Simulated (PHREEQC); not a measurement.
Predominance of Ag at 25 °C: total Ag 9e-05 mol/kgw, in an inert sodium salt; pH is set by adding NaOH or an inert acid, and the ionic strength runs from 0.10 to 0.24 mol/kgw over the map. No CO2 enters from the air. The second axis is pe, inside the stability field of water, with full redox equilibrium. The run lets Ag2O, AgMetal precipitate or redissolve, and no other solid.  Each point names the form that holds most of the Ag.

Computed with PHREEQC (ion-association model, wateq4f.dat).

Question: Which form predominates at each of these points? (1) pH 3, pe 14 (Eh 0.83 V); (2) pH 1, pe 15 (Eh 0.89 V); (3) pH 11, pe -1 (Eh -0.06 V).

Answer: (1) Ag+; (2) Ag+; (3) AgMetal (solid).

Phases and species missing from the database can't appear, and slow reactions may keep a real system off this map.
